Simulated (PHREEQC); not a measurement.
Part of a PHREEQC output (ion-association model, phreeqc.dat) (species under 1e-09 mol/kgw left out):

```
Initial solution 1.

-----------------------------Solution composition------------------------------

	Elements           Molality       Moles

	K                 3.200e-03   3.200e-03
	Na                2.600e-02   2.600e-02
	Si                1.600e-03   1.600e-03

----------------------------Description of solution----------------------------

                                       pH  =  11.623      Charge balance
                                       pe  =   4.000
    Specific Conductance (µS/cm,  50°C)  = 10065
                        Density (g/cm³)  =   0.98939
                               Volume (L)  =   1.01208
                        Activity of water  =   0.999
                 Ionic strength (mol/kgw)  =   2.945e-02
                       Mass of water (kg)  =   1.000e+00
                 Total alkalinity (eq/kg)  =   2.920e-02
                       Temperature (°C)  =  50.00
                  Electrical balance (eq)  =  -3.377e-12
 Percent error, 100*(Cat-|An|)/(Cat+|An|)  =  -0.00
                               Iterations  =   9
                                  Total H  = 1.110443e+02
                                  Total O  = 5.553997e+01

----------------------------Distribution of species----------------------------

                                               Log       Log       Log    mole V
   Species          Molality    Activity  Molality  Activity     Gamma  cm³/mol

   OH-             2.736e-02   2.294e-02    -1.563    -1.639    -0.076     -3.60
   H2O             5.551e+01   9.990e-01     1.744    -0.000     0.000     18.23
K             3.200e-03
   K+              3.200e-03   2.686e-03    -2.495    -2.571    -0.076      9.72
Na            2.600e-02
   Na+             2.600e-02   2.203e-02    -1.585    -1.657    -0.072     -0.33
Si            1.600e-03
   H3SiO4-         1.341e-03   1.129e-03    -2.873    -2.947    -0.075     28.27
   H2SiO4-2        2.503e-04   1.312e-04    -3.601    -3.882    -0.280     (0)
   H4SiO4          8.613e-06   8.671e-06    -5.065    -5.062     0.003     50.51

------------------------------Saturation indices-------------------------------

  Phase               SI** log IAP   log K(323 K,   1 atm)

  Chalcedony       -1.78     -5.06   -3.28  SiO2
  H2(g)           -31.36    -34.50   -3.14  H2
  H2O(g)           -0.92     -0.00    0.92  H2O
  O2(g)           -12.92    -15.95   -3.03  O2
  Quartz           -1.42     -5.06   -3.64  SiO2
  SiO2(a)          -2.54     -5.06   -2.52  SiO2

**For a gas, SI = log10(fugacity). Fugacity = pressure * phi / 1 atm.
  For ideal gases, phi = 1.
```

Problem. What share of the Si does its main species hold, and what mean charge does dissolved Si carry?

Solution. H3SiO4- holds 84 % of the Si; over all its species the charge per Si is -1.15.

Precipitation was switched off in this run. Complexes and solids missing from the database can't appear. At this temperature some constants are extrapolated from 25 °C, and those without enthalpy data are left unchanged. Rows of some solids may be left out of the saturation table. The pe isn't typed and stays at its default of 4, so the indices of metals, sulfur and redox gases mean little. The printed conductance leaves out ions that have no diffusion coefficient in the database. Solids whose constants lack an enthalpy keep their 25 °C log K in the table.
